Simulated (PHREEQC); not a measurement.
Part of a PHREEQC output (ion-association model, phreeqc.dat) (species under 1e-09 mol/kgw left out):

```
Initial solution 1.

-----------------------------Solution composition------------------------------

	Elements           Molality       Moles

	K                 6.900e-01   6.900e-01
	P                 2.300e-01   2.300e-01

----------------------------Description of solution----------------------------

                                       pH  =  11.680      Charge balance
                                       pe  =   4.000
    Specific Conductance (µS/cm,  45°C)  = 63840
                        Density (g/cm³)  =   1.03448
                               Volume (L)  =   1.01447
                        Activity of water  =   0.984
                 Ionic strength (mol/kgw)  =   1.300e+00
                       Mass of water (kg)  =   1.000e+00
                 Total alkalinity (eq/kg)  =   4.600e-01
                       Temperature (°C)  =  45.00
                  Electrical balance (eq)  =   3.739e-12
 Percent error, 100*(Cat-|An|)/(Cat+|An|)  =   0.00
                               Iterations  =  10
                                  Total H  = 1.110816e+02
                                  Total O  = 5.646079e+01

----------------------------Distribution of species----------------------------

                                               Log       Log       Log    mole V
   Species          Molality    Activity  Molality  Activity     Gamma  cm³/mol

   OH-             3.457e-02   1.901e-02    -1.461    -1.721    -0.260     -1.09
   H2O             5.551e+01   9.839e-01     1.744    -0.007     0.000     18.19
K             6.900e-01
   K+              6.848e-01   3.939e-01    -0.164    -0.405    -0.240     10.45
   KHPO4-          5.208e-03   3.299e-03    -2.283    -2.482    -0.198     40.07
P             2.300e-01
   PO4-3           1.954e-01   1.349e-03    -0.709    -2.870    -2.161    -15.67
   HPO4-2          2.936e-02   4.295e-03    -1.532    -2.367    -0.835     10.81
   KHPO4-          5.208e-03   3.299e-03    -2.283    -2.482    -0.198     40.07
   H2PO4-          2.053e-07   1.300e-07    -6.688    -6.886    -0.198     35.84

------------------------------Saturation indices-------------------------------

  Phase               SI** log IAP   log K(318 K,   1 atm)

  H2(g)           -31.46    -34.59   -3.13  H2
  H2O(g)           -1.03     -0.01    1.03  H2O
  O2(g)           -14.15    -17.16   -3.01  O2

**For a gas, SI = log10(fugacity). Fugacity = pressure * phi / 1 atm.
  For ideal gases, phi = 1.
```

### Question
What share of the P does its main species hold, and what mean charge does dissolved P carry?

### Answer
PO4-3 holds 85 % of the P; over all its species the charge per P is -2.83.

This is a speciation only: nothing precipitates in the calculation. Caution: at this ionic strength the ion-association model is outside its range; a Pitzer model would be the better tool where its parameters exist. Away from 25 °C the constants follow the database's enthalpies or fits; those with neither stay at their 25 °C values. Rows of some solids may be left out of the saturation table. The pe isn't typed and stays at its default of 4, so the indices of metals, sulfur and redox gases mean little. Solids whose constants lack an enthalpy keep their 25 °C log K in the table.
